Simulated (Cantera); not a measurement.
Input: 1 mol Ti(NMe2)4, 0.11 mol O2, held at 1523 K and 100 Torr.

Equilibrium computed with Cantera from the NASA thermochemical tables; the gas is ideal and each condensed phase is pure. The feed counts by its element totals alone. TiN: taken at fixed stoichiometry. Equilibrium is a limit: real reactors are often held back by kinetics, nucleation or transport.

```json
[
 {"species": "H2", "before": "0.874", "after": "0.843"},
 {"species": "N2", "before": "0.109", "after": "0.140"},
 {"species": "CO", "before": "0.0160", "after": "0.0155"},
 {"species": "HCN", "before": "0.000383", "after": "0.00125"},
 {"species": "H", "before": "5.92e-5", "after": "0.000364"},
 {"species": "C2H2 (acetylene)", "before": "1.03e-5", "after": "6.08e-5"},
 {"species": "HNC", "before": "6.96e-6", "after": "3.71e-5"},
 {"species": "CH4", "before": "0.000235", "after": "0.000104"},
 {"species": "C(graphite), mol", "before": "7.77", "after": "6.76"},
 {"species": "TiN(s), mol", "before": "1.00", "after": "0"},
 {"species": "TiC(s), mol", "before": "0", "after": "1.00"}
]
```
Gas species are given as mole fractions.

Task: Name the change that produced these shifts.
A. temperature from 1523 K to 1698.15 K
B. pressure from 100 Torr to 1.35 Torr
C. pressure from 100 Torr to 10.0 Torr
D. O2 from 0.11 to 7.3 mol

Result: A, temperature from 1523 K to 1698.15 K. TiC: taken at fixed stoichiometry
